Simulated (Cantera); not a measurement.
Charge: 1 mol SiO₂, 0.032 mol Si, a varied amount of N₂, equilibrated at 1.40 mbar.

Method: chemical equilibrium by Gibbs-energy minimisation in Cantera with the NASA 1993 tables (ideal gas, pure condensed phases). Candidate condensed phases: Si, SiO₂, Si₂N₂O, Si₃N₄; 16 gas species. Mutual solubility and eutectic melting of coexisting phases are not modelled. The tables hold silica as quartz up to 1696 K and as liquid above; real silica turns to tridymite and cristobalite and melts near 1996 K. The numbers say what is thermodynamically allowed, not how fast it happens.

Task: What condenses at these points (T in °C, n(N₂) in mol): (1352, 0.072); (2177, 0.51); (2177, 0.98); (2327, 0.98); (2027, 0.14); (1577, 0.51)?

Result: 
| T (°C) | n(N₂) in mol | condensed phases | Si condensed (%) |
|---|---|---|---|
| 1352 | 0.072 | SiO₂ + Si₂N₂O | 96.6 |
| 2177 | 0.51 | gas only | 0.0 |
| 2177 | 0.98 | gas only | 0.0 |
| 2327 | 0.98 | gas only | 0.0 |
| 2027 | 0.14 | SiO₂ | 81.5 |
| 1577 | 0.51 | SiO₂ | 93.8 |
